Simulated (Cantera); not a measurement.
Predominance diagram of Sr at 1150 K against the partial pressures of O2 and F2 (log10, bar). Cantera with NASA thermochemical tables; ideal gases at 1 bar, condensed phases pure. Candidates: Sr(l), SrF2(s), SrO(s). Only these pure phases compete in this equilibrium. Not in the tables: the peroxide, oxide halides.

Which phase is stable at these pairs, and which metal-bearing vapour leads over it? (-5.1, -2.5); (-8.5, -17.5); (-6.8, -10); (-17.1, -2.5); (-10.2, -17.5); (-10.2, -5); (-3.4, 0)


```json
[
 {"log p(O2)": "-5.1", "log p(F2)": "-2.5", "phase": "SrF2(s)", "chief vapour": "SrF2", "log p (bar)": "-10.2"},
 {"log p(O2)": "-8.5", "log p(F2)": "-17.5", "phase": "SrF2(s)", "chief vapour": "SrF2", "log p (bar)": "-10.2"},
 {"log p(O2)": "-6.8", "log p(F2)": "-10", "phase": "SrF2(s)", "chief vapour": "SrF2", "log p (bar)": "-10.2"},
 {"log p(O2)": "-17.1", "log p(F2)": "-2.5", "phase": "SrF2(s)", "chief vapour": "SrF2", "log p (bar)": "-10.2"},
 {"log p(O2)": "-10.2", "log p(F2)": "-17.5", "phase": "SrF2(s)", "chief vapour": "SrF2", "log p (bar)": "-10.2"},
 {"log p(O2)": "-10.2", "log p(F2)": "-5", "phase": "SrF2(s)", "chief vapour": "SrF2", "log p (bar)": "-10.2"},
 {"log p(O2)": "-3.4", "log p(F2)": "0", "phase": "SrF2(s)", "chief vapour": "SrF2", "log p (bar)": "-10.2"}
]
```
